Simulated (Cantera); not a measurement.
Input (Python, Cantera):

```python
import numpy as np
import cantera as ct

gas = ct.Solution("gri30.yaml")
gas.TPX = 525, 11000, {'C2H6': 1, 'O2': 4.32, 'N2': 16.2, 'H2': 0.11}
flame = ct.FreeFlame(gas, width=0.19)
flame.set_refine_criteria(ratio=3, slope=0.08, curve=0.16)
flame.transport_model = "mixture-averaged"
flame.solve(loglevel=0, auto=True)
z, T = flame.grid, flame.T
thick = (T[-1] - T[0]) / np.gradient(T, z).max()
show = ['C2H6', 'O2', 'CH4', 'C2H', 'CO', 'C2H2']
print(f"laminar burning velocity  {flame.velocity[0] * 100:.3f} cm/s")
print(f"burnt temperature         {T[-1]:.1f} K")
print(f"thermal thickness         {thick * 1e3:.4f} mm")
print(f"grid points               {len(z)}")
z0 = z[flame.heat_release_rate.argmax()]
print(f"{'z/mm':>9s}{'T/K':>9s}{'u/(m/s)':>9s}" + "".join(f"{s:>11s}" for s in show))
rows = []
for k in (-3, -2, -1.5, -1, -0.5, -0.25, 0, 0.25, 0.5, 1, 2, 4, 8):
    zz = z0 + k * thick
    rows.append([k * thick, np.interp(zz, z, T), np.interp(zz, z, flame.velocity),
                 *(np.interp(zz, z, flame.X[gas.species_index(s)]) for s in show)])
    print(f"{rows[-1][0] * 1e3:9.3f}{rows[-1][1]:9.1f}{rows[-1][2]:9.3f}" + "".join(f"{x:11.3e}" for x in rows[-1][3:]))
```

Output:

```
laminar burning velocity  130.895 cm/s
burnt temperature         2180.4 K
thermal thickness         2.3638 mm
grid points               156
     z/mm      T/K  u/(m/s)       C2H6         O2        CH4        C2H         CO       C2H2
   -7.091    525.1    1.310  4.621e-02  1.996e-01  2.611e-07  8.695e-27  1.959e-06  3.809e-09
   -4.728    526.2    1.314  4.615e-02  1.993e-01  3.593e-06  5.169e-23  3.117e-05  8.125e-08
   -3.546    531.1    1.329  4.603e-02  1.986e-01  1.696e-05  1.613e-20  1.631e-04  5.259e-07
   -2.364    567.6    1.427  4.529e-02  1.953e-01  1.128e-04  4.093e-17  1.268e-03  5.664e-06
   -1.182    868.8    2.225  3.558e-02  1.700e-01  8.647e-04  7.909e-12  1.269e-02  8.829e-05
   -0.591   1239.2    3.236  1.765e-02  1.348e-01  1.535e-03  6.231e-09  3.085e-02  2.672e-04
    0.000   1603.8    4.259  1.822e-03  9.263e-02  1.033e-03  4.656e-07  5.163e-02  4.556e-04
    0.591   1739.5    4.637  1.633e-05  6.706e-02  1.702e-04  4.091e-07  5.328e-02  1.021e-04
    1.182   1765.9    4.700  3.119e-08  5.662e-02  1.328e-05  2.672e-08  4.528e-02  4.558e-06
    2.364   1788.6    4.739  5.070e-13  5.000e-02  6.834e-08  4.039e-11  3.368e-02  5.571e-09
    4.728   1815.8    4.790  3.980e-19  4.678e-02  1.310e-11  1.751e-15  2.543e-02  2.105e-13
    9.455   1851.0    4.868  2.277e-24  4.540e-02  1.547e-15  7.682e-20  2.279e-02  8.404e-18
   18.910   1902.9    4.986  5.883e-31  4.418e-02  1.149e-18  9.258e-26  2.131e-02  8.602e-24
```

Model: GRI-Mech 3.0 (53 species, 325 reactions), integrated in Cantera. Burning velocities carry a grid error of a few per cent, more on coarse grids.
